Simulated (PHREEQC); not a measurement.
Part of a PHREEQC output (ion-association model, wateq4f.dat) (species under 1e-09 mol/kgw left out):

```
Initial solution 1.

-----------------------------Solution composition------------------------------

	Elements           Molality       Moles

	Cl                1.700e-01   1.700e-01
	K                 1.700e-01   1.700e-01
	N(5)              5.400e-02   5.400e-02
	Ni                2.700e-02   2.700e-02

----------------------------Description of solution----------------------------

                                       pH  =   5.662      Charge balance
                                       pe  =   4.000
                        Activity of water  =   0.993
                 Ionic strength (mol/kgw)  =   2.435e-01
                       Mass of water (kg)  =   1.000e+00
                 Total alkalinity (eq/kg)  =   4.909e-13
                       Temperature (°C)  =  49.00
                  Electrical balance (eq)  =   1.001e-10
 Percent error, 100*(Cat-|An|)/(Cat+|An|)  =   0.00
                               Iterations  =   5
                                  Total H  = 1.110124e+02
                                  Total O  = 5.566822e+01

----------------------------Distribution of species----------------------------

                                               Log       Log       Log    mole V
   Species          Molality    Activity  Molality  Activity     Gamma  cm³/mol

   H+              2.781e-06   2.177e-06    -5.556    -5.662    -0.106      0.00
   OH-             3.354e-08   2.282e-08    -7.474    -7.642    -0.167     (0)
   H2O             5.551e+01   9.929e-01     1.744    -0.003     0.000     18.23
Cl            1.700e-01
   Cl-             1.659e-01   1.138e-01    -0.780    -0.944    -0.164     (0)
   NiCl+           2.617e-03   1.908e-03    -2.582    -2.719    -0.137     (0)
   NiCl2           7.455e-04   7.885e-04    -3.128    -3.103     0.024     (0)
K             1.700e-01
   K+              1.700e-01   1.166e-01    -0.770    -0.933    -0.164     (0)
N(5)          5.400e-02
   NO3-            5.400e-02   3.597e-02    -1.268    -1.444    -0.176     (0)
Ni            2.700e-02
   Ni+2            2.363e-02   6.673e-03    -1.626    -2.176    -0.549     (0)
   NiCl+           2.617e-03   1.908e-03    -2.582    -2.719    -0.137     (0)
   NiCl2           7.455e-04   7.885e-04    -3.128    -3.103     0.024     (0)
   NiOH+           2.747e-06   2.002e-06    -5.561    -5.698    -0.137     (0)

------------------------------Saturation indices-------------------------------

  Phase               SI** log IAP   log K(322 K,   1 atm)

  Bunsenite        -2.00      9.15   11.14  NiO
  H2(g)           -19.32    -22.57   -3.25  H2
  H2O(g)           -0.94     -0.00    0.94  H2O
  Ni(OH)2          -3.32      9.14   12.46  Ni(OH)2
  O2(g)           -37.05    -40.08   -3.03  O2

**For a gas, SI = log10(fugacity). Fugacity = pressure * phi / 1 atm.
  For ideal gases, phi = 1.
```

Task: What share of the Cl does its main species hold, and what mean charge does dissolved Cl carry?

Result: Cl- holds 98 % of the Cl; over all its species the charge per Cl is -0.96.

Precipitation was switched off in this run. Complexes and solids missing from the database can't appear. At this temperature some constants are extrapolated from 25 °C, and those without enthalpy data are left unchanged. Rows of some solids may be left out of the saturation table. The pe isn't typed and stays at its default of 4, so the indices of metals, sulfur and redox gases mean little. Solids whose constants lack an enthalpy keep their 25 °C log K in the table.
